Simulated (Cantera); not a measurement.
# SiH2Cl2 + O2 + H2 (silicon oxide and oxynitride deposition)

Charge: 1 mol SiH2Cl2, 0.57 mol O2, a varied amount of H2, at 19.0 Pa.

Method: chemical equilibrium by Gibbs-energy minimisation in Cantera with the NASA 1993 tables (ideal gas, pure condensed phases). Candidate condensed phases: H2O, Si, SiO2; 30 gas species. Mutual solubility and eutectic melting of coexisting phases are not modelled. The tables' values for SiCl3 are old estimates. The tables hold silica as quartz up to 1696 K and as liquid above; real silica turns to tridymite and cristobalite and melts near 1996 K. Rates play no part.

Question: Map the stable condensed phases over T = 898, 948, 998, 1048, 1098, 1148, 1198, 1248, 1298, 1348, 1398, 1448, 1498 K and n(H2) in mol = 6.2, 17, 29, 40, 51, 62, 74.

Answer: 
```
T in K \ n(H2) in mol
         6.2  17  29  40  51  62  74
   1498    A   A   A   A   A   A   A
   1448    A   A   A   A   A   A   A
   1398    A   A   A   A   A   A   A
   1348    A   A   A   A   A   A   A
   1298    A   A   A   A   A   A   A
   1248    A   B   B   B   A   A   A
   1198    A   B   B   B   B   B   B
   1148    B   B   B   B   B   B   B
   1098    B   B   B   B   B   B   B
   1048    B   B   B   B   B   B   B
    998    B   B   B   B   B   B   B
    948    A   B   B   B   B   B   B
    898    A   B   B   B   B   B   B
```
A: SiO2; B: Si + SiO2.
